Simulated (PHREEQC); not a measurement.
Consider water at 7.9 °C with 0.0013 mol/kgw NaBr, 0.00044 mol/kgw NaHCO3 and 0.00045 mol/kgw H4SiO4. Closed to the air; pH follows from the charge balance.

Model: ion-association model, phreeqc.dat, run in PHREEQC.

Q: Give the saturation index SI = log(IAP/K) of Chalcedony (SiO2), Quartz (SiO2), SiO2(a) (SiO2), before anything precipitates. Which could form?

A: Chalcedony +0.41; Quartz +0.90; SiO2(a) -0.49. Supersaturated: Chalcedony, Quartz. (pH 8.19.)

Away from 25 °C the constants follow the database's enthalpies or fits; those with neither stay at their 25 °C values.
